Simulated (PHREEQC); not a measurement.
Part of a PHREEQC output (ion-association model, wateq4f.dat) (species under 1e-09 mol/kgw left out):

```
Initial solution 1.

-----------------------------Solution composition------------------------------

	Elements           Molality       Moles

	C(4)              4.791e-06   4.791e-06  Equilibrium with CO2(g)
	F                 2.800e-04   2.800e-04
	K                 9.700e-03   9.700e-03
	P                 9.700e-03   9.700e-03

----------------------------Description of solution----------------------------

                                       pH  =   4.164      Charge balance
                                       pe  =   4.000
                        Activity of water  =   1.000
                 Ionic strength (mol/kgw)  =   9.792e-03
                       Mass of water (kg)  =   1.000e+00
                 Total alkalinity (eq/kg)  =  -2.800e-04
                       Total CO2 (mol/kg)  =   4.791e-06
                       Temperature (°C)  =  85.00
                  Electrical balance (eq)  =   3.401e-17
 Percent error, 100*(Cat-|An|)/(Cat+|An|)  =   0.00
                               Iterations  =  22
                                  Total H  = 1.110321e+02
                                  Total O  = 5.554503e+01

----------------------------Distribution of species----------------------------

                                               Log       Log       Log    mole V
   Species          Molality    Activity  Molality  Activity     Gamma  cm³/mol

   H+              7.586e-05   6.856e-05    -4.120    -4.164    -0.044      0.00
   OH-             4.965e-09   4.413e-09    -8.304    -8.355    -0.051     (0)
   H2O             5.551e+01   9.997e-01     1.744    -0.000     0.000     18.60
C(4)          4.791e-06
   CO2             4.757e-06   4.768e-06    -5.323    -5.322     0.001     (0)
   HCO3-           3.416e-08   3.056e-08    -7.466    -7.515    -0.048     (0)
F             2.800e-04
   F-              2.152e-04   1.913e-04    -3.667    -3.718    -0.051     (0)
   HF              6.464e-05   6.479e-05    -4.190    -4.189     0.001     (0)
   HF2-            5.881e-08   5.227e-08    -7.231    -7.282    -0.051     (0)
   H2F2            1.006e-09   1.008e-09    -8.997    -8.996     0.001     (0)
K             9.700e-03
   K+              9.700e-03   8.624e-03    -2.013    -2.064    -0.051     (0)
   KHPO4-          1.920e-07   1.717e-07    -6.717    -6.765    -0.048     (0)
P             9.700e-03
   H2PO4-          9.528e-03   8.523e-03    -2.021    -2.069    -0.048     (0)
   H3PO4           1.557e-04   1.561e-04    -3.808    -3.807     0.001     (0)
   HPO4-2          1.603e-05   1.021e-05    -4.795    -4.991    -0.196     (0)
   KHPO4-          1.920e-07   1.717e-07    -6.717    -6.765    -0.048     (0)

------------------------------Saturation indices-------------------------------

  Phase               SI** log IAP   log K(358 K,   1 atm)

  CO2(g)           -3.40     -5.32   -1.92  CO2
  H2(g)           -16.33    -19.69   -3.37  H2
  H2O(g)           -0.22     -0.00    0.22  H2O
  O2(g)           -33.76    -36.87   -3.11  O2

**For a gas, SI = log10(fugacity). Fugacity = pressure * phi / 1 atm.
  For ideal gases, phi = 1.
```

Question: What share of the F does its main species hold, and what mean charge does dissolved F carry?

Answer: F- holds 77 % of the F; over all its species the charge per F is -0.77.

This is a speciation only: nothing precipitates in the calculation. H3PO4, which wateq4f.dat lacks, is added to it with the constant of phreeqc.dat. At this temperature some constants are extrapolated from 25 °C, and those without enthalpy data are left unchanged. Rows of some solids may be left out of the saturation table. The pe isn't typed and stays at its default of 4, so the indices of metals, sulfur and redox gases mean little. Solids whose constants lack an enthalpy keep their 25 °C log K in the table.
